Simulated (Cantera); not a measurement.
An isothermal, constant-pressure homogeneous reactor starts with 2.78 % C2H6, 1.25 % O2, 96.0 % N2, equivalence ratio 7.8, at 1250 K and 5.00 bar.

Cantera simulation using GRI-Mech 3.0 (53 species, 325 reactions); the numbers are that mechanism's predictions, not measurements. GRI-Mech 3.0 stops at C3 and has no aromatics, soot or wall deposition, so with more carbon than oxygen in the feed, carbon stays in small species such as C2H2 where larger ones or solid carbon would form.

### Question
Predict: x(C2H6) at 100 s; x(CO) at 100 s; x(CH4) at 100 s.

### Answer
| Property | Result |
|---|---|
| x(C2H6) at 100 s | 2.76e-5 (gas-phase equilibrium 9.40e-6) |
| x(CO) at 100 s | 0.0114 (gas-phase equilibrium 0.0238) |
| x(CH4) at 100 s | 0.0199 (gas-phase equilibrium 0.0183) |
